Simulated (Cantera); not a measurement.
A closed system holds: 1 mol SiC, 0.48 mol CO₂, 420 mol N₂, equilibrated at 1352 °C.

Cantera equilibrium calculation (NASA polynomials, part measured and part estimated; ideal gas, pure solids and liquids). Candidate condensed phases: C, Si, SiC, SiO₂, Si₂N₂O, Si₃N₄; 34 gas species. Mutual solubility and eutectic melting of coexisting phases are not modelled. Equilibrium is a limit: real reactors are often held back by kinetics, nucleation or transport.

**Question.** What share of the Si ends up in condensed phases as a function of P (Pa), at 0.100, 1.50, 22, 320, 4600, 68000, 1000000?

**Answer.** 
```csv
P (Pa),Si condensed (%),as
0.100,20.1,SiC(s)
1.50,60.9,SiC(s)
22,74.2,SiC(s)
320,75.9,SiC(s)
4600,96.8,SiC(s) + Si₂N₂O(s)
68000,99.9,Si₂N₂O(s)
1000000,100.0,Si₂N₂O(s)
```
